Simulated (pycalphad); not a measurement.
## Effect of Si content in Mg-Cu-Si

Source of the numbers: pycalphad with the COST 507 light-alloy database (1999); pressure 1 atm. These are 1990s assessments: newer ones move some temperatures and phases. Phase fractions are per mole of atoms.

```csv
alloy,liquidus (K),first solid,solidus (K),phases at 625 K
Mg-0.99Cu-0.3Si (at.%),913,hcp,752,"hcp 0.96, CUMG2 0.03, MG2SI 0.01"
Mg-0.99Cu-0.6Si (at.%),910,hcp,752,"hcp 0.95, CUMG2 0.03, MG2SI 0.02"
Mg-0.99Cu-0.9Si (at.%),908,hcp,752,"hcp 0.94, CUMG2 0.03, MG2SI 0.03"
Mg-0.99Cu-1.2Si (at.%),906,hcp,752,"hcp 0.93, MG2SI 0.04, CUMG2 0.03"
Mg-0.99Cu-2.4Si (at.%),…,MG2SI,752,…
Mg-0.99Cu-3.6Si (at.%),1007,MG2SI,752,"hcp 0.86, MG2SI 0.11, CUMG2 0.03"
```

**Question.** Some entries are withheld; supply them.

**Answer.** 
- Mg-0.99Cu-2.4Si (at.%), liquidus (K): 961
- Mg-0.99Cu-2.4Si (at.%), phases at 625 K: hcp 0.90, MG2SI 0.07, CUMG2 0.03

Database names, with the compositions (at.%) that they take in these runs: MG2SI: Mg 67 Si 33; CUMG2: Mg 67 Cu 33.
